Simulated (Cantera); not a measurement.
Input (Python, Cantera) and output of one run.

```python
import numpy as np
import cantera as ct

gas_names = """
    Fe FeO Fe(OH)2 H HNO HNO2 HNO3 HO2 H2 H2O H2O2 N NH NH2 NH3 NH2OH NO NO2 NO3 N2 N2H2 N2H4 N2O O OH
    O2 O3
""".split()
cond_names = """
    Fe(a) Fe(c) Fe(d) Fe(L) FeO(s) FeO(L) Fe(OH)2(s) Fe(OH)3(s) Fe2O3(s) Fe3O4(s) H2O(s) H2O(L)
""".split()


# ... load() reads the species with a 1 bar reference pressure and builds the phases ...
atoms = {
    'Fe2O3': {'Fe': 2, 'O': 3},
    'H2O': {'H': 2, 'O': 1},
    'N2': {'N': 2},
}
top_T = {'Fe2O3(s)': 1830, 'Fe3O4(s)': 1870}  # K; cautious upper limits of use, not melting points


# ... equilibrate(T, P, feed) seeds the gas with the atoms and calls Mixture.equilibrate('TP', solver="vcs", rtol=1e-11, max_steps=5000) ...
results = []
P = 10000  # Pa
for T in [1048, 1098, 1148, 1198, 1248, 1298, 1348, 1398, 1448, 1498, 1548]:
    for m in [0.096, 0.12, 0.16, 0.2, 0.26, 0.34, 0.44, 0.57, 0.73, 0.94, 1.2, 1.6, 2]:
        feed = {'Fe2O3': 1, 'H2O': 0.037, 'N2': m}  # mol
        mix = equilibrate(T, P, feed)
        results.append((T, P, feed, dict(zip(mix.species_names, mix.species_moles))))

for T, P, feed, n in results:
    print(f"{T:7g} {feed['N2']:10.4g}  " + (" + ".join(c for c in cond_names if n.get(c, 0) > 1e-12) or "gas only"))
```

Output:

```
   1048      0.096  Fe2O3(s)
   1048       0.12  Fe2O3(s)
   1048       0.16  Fe2O3(s)
   1048        0.2  Fe2O3(s)
   1048       0.26  Fe2O3(s)
   1048       0.34  Fe2O3(s)
   1048       0.44  Fe2O3(s)
   1048       0.57  Fe2O3(s)
   1048       0.73  Fe2O3(s)
   1048       0.94  Fe2O3(s)
   1048        1.2  Fe2O3(s)
   1048        1.6  Fe2O3(s)
   1048          2  Fe2O3(s)
   1098      0.096  Fe2O3(s)
   1098       0.12  Fe2O3(s)
   1098       0.16  Fe2O3(s)
   1098        0.2  Fe2O3(s)
   1098       0.26  Fe2O3(s)
   1098       0.34  Fe2O3(s)
   1098       0.44  Fe2O3(s)
   1098       0.57  Fe2O3(s)
   1098       0.73  Fe2O3(s)
   1098       0.94  Fe2O3(s)
   1098        1.2  Fe2O3(s)
   1098        1.6  Fe2O3(s)
   1098          2  Fe2O3(s)
   1148      0.096  Fe2O3(s)
   1148       0.12  Fe2O3(s)
   1148       0.16  Fe2O3(s)
   1148        0.2  Fe2O3(s)
   1148       0.26  Fe2O3(s)
   1148       0.34  Fe2O3(s)
   1148       0.44  Fe2O3(s)
   1148       0.57  Fe2O3(s) + Fe3O4(s)
   1148       0.73  Fe2O3(s) + Fe3O4(s)
   1148       0.94  Fe2O3(s) + Fe3O4(s)
   1148        1.2  Fe2O3(s) + Fe3O4(s)
   1148        1.6  Fe2O3(s) + Fe3O4(s)
   1148          2  Fe2O3(s) + Fe3O4(s)
   1198      0.096  Fe2O3(s) + Fe3O4(s)
   1198       0.12  Fe2O3(s) + Fe3O4(s)
   1198       0.16  Fe2O3(s) + Fe3O4(s)
   1198        0.2  Fe2O3(s) + Fe3O4(s)
   1198       0.26  Fe2O3(s) + Fe3O4(s)
   1198       0.34  Fe2O3(s) + Fe3O4(s)
   1198       0.44  Fe2O3(s) + Fe3O4(s)
   1198       0.57  Fe2O3(s) + Fe3O4(s)
   1198       0.73  Fe2O3(s) + Fe3O4(s)
   1198       0.94  Fe2O3(s) + Fe3O4(s)
   1198        1.2  Fe2O3(s) + Fe3O4(s)
   1198        1.6  Fe2O3(s) + Fe3O4(s)
   1198          2  Fe2O3(s) + Fe3O4(s)
   1248      0.096  Fe2O3(s) + Fe3O4(s)
   1248       0.12  Fe2O3(s) + Fe3O4(s)
   1248       0.16  Fe2O3(s) + Fe3O4(s)
   1248        0.2  Fe2O3(s) + Fe3O4(s)
   1248       0.26  Fe2O3(s) + Fe3O4(s)
   1248       0.34  Fe2O3(s) + Fe3O4(s)
   1248       0.44  Fe2O3(s) + Fe3O4(s)
   1248       0.57  Fe2O3(s) + Fe3O4(s)
   1248       0.73  Fe2O3(s) + Fe3O4(s)
   1248       0.94  Fe2O3(s) + Fe3O4(s)
   1248        1.2  Fe2O3(s) + Fe3O4(s)
   1248        1.6  Fe2O3(s) + Fe3O4(s)
   1248          2  Fe2O3(s) + Fe3O4(s)
   1298      0.096  Fe2O3(s) + Fe3O4(s)
   1298       0.12  Fe2O3(s) + Fe3O4(s)
   1298       0.16  Fe2O3(s) + Fe3O4(s)
   1298        0.2  Fe2O3(s) + Fe3O4(s)
   1298       0.26  Fe2O3(s) + Fe3O4(s)
   1298       0.34  Fe2O3(s) + Fe3O4(s)
   1298       0.44  Fe2O3(s) + Fe3O4(s)
   1298       0.57  Fe2O3(s) + Fe3O4(s)
   1298       0.73  Fe2O3(s) + Fe3O4(s)
   1298       0.94  Fe2O3(s) + Fe3O4(s)
   1298        1.2  Fe2O3(s) + Fe3O4(s)
   1298        1.6  Fe2O3(s) + Fe3O4(s)
   1298          2  Fe2O3(s) + Fe3O4(s)
   1348      0.096  Fe2O3(s) + Fe3O4(s)
   1348       0.12  Fe2O3(s) + Fe3O4(s)
   1348       0.16  Fe2O3(s) + Fe3O4(s)
   1348        0.2  Fe2O3(s) + Fe3O4(s)
   1348       0.26  Fe2O3(s) + Fe3O4(s)
   1348       0.34  Fe2O3(s) + Fe3O4(s)
   1348       0.44  Fe2O3(s) + Fe3O4(s)
   1348       0.57  Fe2O3(s) + Fe3O4(s)
   1348       0.73  Fe2O3(s) + Fe3O4(s)
   1348       0.94  Fe2O3(s) + Fe3O4(s)
   1348        1.2  Fe2O3(s) + Fe3O4(s)
   1348        1.6  Fe2O3(s) + Fe3O4(s)
   1348          2  Fe2O3(s) + Fe3O4(s)
   1398      0.096  Fe2O3(s) + Fe3O4(s)
   1398       0.12  Fe2O3(s) + Fe3O4(s)
   1398       0.16  Fe2O3(s) + Fe3O4(s)
   1398        0.2  Fe2O3(s) + Fe3O4(s)
   1398       0.26  Fe2O3(s) + Fe3O4(s)
   1398       0.34  Fe2O3(s) + Fe3O4(s)
   1398       0.44  Fe2O3(s) + Fe3O4(s)
   1398       0.57  Fe2O3(s) + Fe3O4(s)
   1398       0.73  Fe2O3(s) + Fe3O4(s)
   1398       0.94  Fe2O3(s) + Fe3O4(s)
   1398        1.2  Fe2O3(s) + Fe3O4(s)
   1398        1.6  Fe2O3(s) + Fe3O4(s)
   1398          2  Fe2O3(s) + Fe3O4(s)
   1448      0.096  Fe2O3(s) + Fe3O4(s)
   1448       0.12  Fe2O3(s) + Fe3O4(s)
   1448       0.16  Fe2O3(s) + Fe3O4(s)
   1448        0.2  Fe2O3(s) + Fe3O4(s)
   1448       0.26  Fe2O3(s) + Fe3O4(s)
   1448       0.34  Fe2O3(s) + Fe3O4(s)
   1448       0.44  Fe2O3(s) + Fe3O4(s)
   1448       0.57  Fe2O3(s) + Fe3O4(s)
   1448       0.73  Fe2O3(s) + Fe3O4(s)
   1448       0.94  Fe2O3(s) + Fe3O4(s)
   1448        1.2  Fe2O3(s) + Fe3O4(s)
   1448        1.6  Fe2O3(s) + Fe3O4(s)
   1448          2  Fe2O3(s) + Fe3O4(s)
   1498      0.096  Fe2O3(s) + Fe3O4(s)
   1498       0.12  Fe2O3(s) + Fe3O4(s)
   1498       0.16  Fe2O3(s) + Fe3O4(s)
   1498        0.2  Fe2O3(s) + Fe3O4(s)
   1498       0.26  Fe2O3(s) + Fe3O4(s)
   1498       0.34  Fe2O3(s) + Fe3O4(s)
   1498       0.44  Fe2O3(s) + Fe3O4(s)
   1498       0.57  Fe2O3(s) + Fe3O4(s)
   1498       0.73  Fe2O3(s) + Fe3O4(s)
   1498       0.94  Fe2O3(s) + Fe3O4(s)
   1498        1.2  Fe2O3(s) + Fe3O4(s)
   1498        1.6  Fe2O3(s) + Fe3O4(s)
   1498          2  Fe2O3(s) + Fe3O4(s)
   1548      0.096  Fe2O3(s) + Fe3O4(s)
   1548       0.12  Fe2O3(s) + Fe3O4(s)
   1548       0.16  Fe2O3(s) + Fe3O4(s)
   1548        0.2  Fe2O3(s) + Fe3O4(s)
   1548       0.26  Fe2O3(s) + Fe3O4(s)
   1548       0.34  Fe2O3(s) + Fe3O4(s)
   1548       0.44  Fe2O3(s) + Fe3O4(s)
   1548       0.57  Fe2O3(s) + Fe3O4(s)
   1548       0.73  Fe2O3(s) + Fe3O4(s)
   1548       0.94  Fe3O4(s)
   1548        1.2  Fe3O4(s)
   1548        1.6  Fe3O4(s)
   1548          2  Fe3O4(s)
```

Cantera equilibrium calculation (NASA polynomials, part measured and part estimated; ideal gas, pure solids and liquids). Mutual solubility and eutectic melting of coexisting phases are not modelled.
